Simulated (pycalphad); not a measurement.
**Phase fractions of Al-0.75Si-1.86C (at.%)**

CALPHAD calculation (pycalphad, COST 507 light-alloy database (1999)), 1 atm. The data set is of 1999 and partly superseded. Phase fractions are per mole of atoms.

```json
[
 {"T (°C)": "1577", "liquid": "0.969", "AL4C3": "0.031", "fcc": "-", "AL8SIC7": "-", "AL4SIC4": "-", "diamond (Si)": "-"},
 {"T (°C)": "1527", "liquid": "0.964", "AL4C3": "0.036", "fcc": "-", "AL8SIC7": "-", "AL4SIC4": "-", "diamond (Si)": "-"},
 {"T (°C)": "1477", "liquid": "0.961", "AL4C3": "0.039", "fcc": "-", "AL8SIC7": "-", "AL4SIC4": "-", "diamond (Si)": "-"},
 {"T (°C)": "1427", "liquid": "0.959", "AL4C3": "0.041", "fcc": "-", "AL8SIC7": "-", "AL4SIC4": "-", "diamond (Si)": "-"},
 {"T (°C)": "1377", "liquid": "0.958", "AL4C3": "0.042", "fcc": "-", "AL8SIC7": "-", "AL4SIC4": "-", "diamond (Si)": "-"},
 {"T (°C)": "1327", "liquid": "0.958", "AL4C3": "0.042", "fcc": "-", "AL8SIC7": "-", "AL4SIC4": "-", "diamond (Si)": "-"},
 {"T (°C)": "1277", "liquid": "0.957", "AL4C3": "0.043", "fcc": "-", "AL8SIC7": "-", "AL4SIC4": "-", "diamond (Si)": "-"},
 {"T (°C)": "1227", "liquid": "0.957", "AL4C3": "0.043", "fcc": "-", "AL8SIC7": "-", "AL4SIC4": "-", "diamond (Si)": "-"},
 {"T (°C)": "1177", "liquid": "0.957", "AL4C3": "0.043", "fcc": "-", "AL8SIC7": "-", "AL4SIC4": "-", "diamond (Si)": "-"},
 {"T (°C)": "1127", "liquid": "0.957", "AL4C3": "0.043", "fcc": "-", "AL8SIC7": "-", "AL4SIC4": "-", "diamond (Si)": "-"},
 {"T (°C)": "1077", "liquid": "0.957", "AL4C3": "0.043", "fcc": "-", "AL8SIC7": "-", "AL4SIC4": "-", "diamond (Si)": "-"},
 {"T (°C)": "1027", "liquid": "0.957", "AL4C3": "0.043", "fcc": "-", "AL8SIC7": "-", "AL4SIC4": "-", "diamond (Si)": "-"},
 {"T (°C)": "977", "liquid": "0.957", "AL4C3": "0.043", "fcc": "-", "AL8SIC7": "-", "AL4SIC4": "-", "diamond (Si)": "-"},
 {"T (°C)": "927", "liquid": "0.957", "AL4C3": "0.043", "fcc": "-", "AL8SIC7": "-", "AL4SIC4": "-", "diamond (Si)": "-"},
 {"T (°C)": "877", "liquid": "0.957", "AL4C3": "0.043", "fcc": "-", "AL8SIC7": "-", "AL4SIC4": "-", "diamond (Si)": "-"},
 {"T (°C)": "827", "liquid": "0.957", "AL4C3": "0.043", "fcc": "-", "AL8SIC7": "-", "AL4SIC4": "-", "diamond (Si)": "-"},
 {"T (°C)": "777", "liquid": "0.957", "AL4C3": "0.043", "fcc": "-", "AL8SIC7": "-", "AL4SIC4": "-", "diamond (Si)": "-"},
 {"T (°C)": "727", "liquid": "0.957", "AL4C3": "0.043", "fcc": "-", "AL8SIC7": "-", "AL4SIC4": "-", "diamond (Si)": "-"},
 {"T (°C)": "677", "liquid": "0.957", "AL4C3": "0.043", "fcc": "-", "AL8SIC7": "-", "AL4SIC4": "-", "diamond (Si)": "-"},
 {"T (°C)": "627", "liquid": "-", "AL4C3": "-", "fcc": "0.957", "AL8SIC7": "0.043", "AL4SIC4": "-", "diamond (Si)": "-"},
 {"T (°C)": "577", "liquid": "-", "AL4C3": "-", "fcc": "0.957", "AL8SIC7": "0.043", "AL4SIC4": "-", "diamond (Si)": "-"},
 {"T (°C)": "527", "liquid": "-", "AL4C3": "-", "fcc": "0.957", "AL8SIC7": "0.043", "AL4SIC4": "-", "diamond (Si)": "-"},
 {"T (°C)": "477", "liquid": "-", "AL4C3": "-", "fcc": "0.958", "AL8SIC7": "0.038", "AL4SIC4": "0.005", "diamond (Si)": "-"},
 {"T (°C)": "427", "liquid": "-", "AL4C3": "-", "fcc": "0.958", "AL8SIC7": "0.010", "AL4SIC4": "0.032", "diamond (Si)": "-"},
 {"T (°C)": "377", "liquid": "-", "AL4C3": "-", "fcc": "0.954", "AL8SIC7": "0.043", "AL4SIC4": "-", "diamond (Si)": "0.003"},
 {"T (°C)": "327", "liquid": "-", "AL4C3": "-", "fcc": "0.953", "AL8SIC7": "0.043", "AL4SIC4": "-", "diamond (Si)": "0.004"},
 {"T (°C)": "277", "liquid": "-", "AL4C3": "-", "fcc": "0.953", "AL8SIC7": "0.043", "AL4SIC4": "-", "diamond (Si)": "0.004"},
 {"T (°C)": "227", "liquid": "-", "AL4C3": "-", "fcc": "0.953", "AL8SIC7": "0.043", "AL4SIC4": "-", "diamond (Si)": "0.005"}
]
```

Database names, with the compositions (at.%) that they take in these runs: AL4C3: Al 57 C 43; AL8SIC7: Al 50 C 44 Si 6; AL4SIC4: Al 44 C 44 Si 11.
